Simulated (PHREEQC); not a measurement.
Part of a PHREEQC output (ion-association model, phreeqc.dat) (species under 1e-09 mol/kgw left out):

```
Initial solution 1.

-----------------------------Solution composition------------------------------

	Elements           Molality       Moles

	F                 9.060e-02   9.060e-02
	Na                1.600e-02   1.600e-02
	S(6)              3.700e-04   3.700e-04
	Si                1.200e-02   1.200e-02

----------------------------Description of solution----------------------------

                                       pH  =   2.144      Charge balance
                                       pe  =   4.000
    Specific Conductance (µS/cm,  76°C)  = 7971
                        Density (g/cm³)  =   0.97592
                               Volume (L)  =   1.02727
                        Activity of water  =   0.999
                 Ionic strength (mol/kgw)  =   3.599e-02
                       Mass of water (kg)  =   1.000e+00
                 Total alkalinity (eq/kg)  =  -7.534e-02
                       Temperature (°C)  =  76.00
                  Electrical balance (eq)  =   7.004e-13
 Percent error, 100*(Cat-|An|)/(Cat+|An|)  =   0.00
                               Iterations  =  11
                                  Total H  = 1.110441e+02
                                  Total O  = 5.550987e+01

----------------------------Distribution of species----------------------------

                                               Log       Log       Log    mole V
   Species          Molality    Activity  Molality  Activity     Gamma  cm³/mol

   H+              8.401e-03   7.181e-03    -2.076    -2.144    -0.068      0.00
   H2O             5.551e+01   9.990e-01     1.744    -0.000     0.000     18.49
F             9.060e-02
   HF              2.081e-02   2.099e-02    -1.682    -1.678     0.004     13.84
   SiF6-2          1.146e-02   5.418e-03    -1.941    -2.266    -0.325     43.14
   F-              8.765e-04   7.162e-04    -3.057    -3.145    -0.088     -2.23
   HF2-            7.899e-05   6.508e-05    -4.102    -4.187    -0.084     22.61
   NaF             5.408e-06   5.453e-06    -5.267    -5.263     0.004      8.39
Na            1.600e-02
   Na+             1.599e-02   1.323e-02    -1.796    -1.878    -0.082      0.24
   NaSO4-          7.296e-06   6.072e-06    -5.137    -5.217    -0.080     11.21
   NaF             5.408e-06   5.453e-06    -5.267    -5.263     0.004      8.39
S(6)          3.700e-04
   HSO4-           2.153e-04   1.774e-04    -3.667    -3.751    -0.084     41.56
   SO4-2           1.474e-04   6.947e-05    -3.831    -4.158    -0.327     16.23
   NaSO4-          7.296e-06   6.072e-06    -5.137    -5.217    -0.080     11.21
Si            1.200e-02
   SiF6-2          1.146e-02   5.418e-03    -1.941    -2.266    -0.325     43.14
   H4SiO4          5.424e-04   5.469e-04    -3.266    -3.262     0.004     49.50

------------------------------Saturation indices-------------------------------

  Phase               SI** log IAP   log K(349 K,   1 atm)

  Chalcedony       -0.22     -3.26   -3.05  SiO2
  H2(g)           -12.49    -15.63   -3.13  H2
  H2O(g)           -0.41     -0.00    0.40  H2O
  O2(g)           -43.97    -47.07   -3.10  O2
  Quartz            0.08     -3.26   -3.34  SiO2
  SiO2(a)          -0.91     -3.26   -2.35  SiO2

**For a gas, SI = log10(fugacity). Fugacity = pressure * phi / 1 atm.
  For ideal gases, phi = 1.
```

### Question
What share of the F does its main species hold, and what mean charge does dissolved F carry?

### Answer
SiF6-2 holds 76 % of the F; over all its species the charge per F is -0.26.

No solid was allowed to form. The solution is supersaturated, for example in Quartz (slow to form), so a real one may precipitate; this is no full list. Constants without temperature data keep their 25 °C values here. SiF6-2 is the database's only silicon fluoride. Rows of some solids may be left out of the saturation table. The pe isn't typed and stays at its default of 4, so the indices of metals, sulfur and redox gases mean little. The printed conductance leaves out ions that have no diffusion coefficient in the database. Solids whose constants lack an enthalpy keep their 25 °C log K in the table.
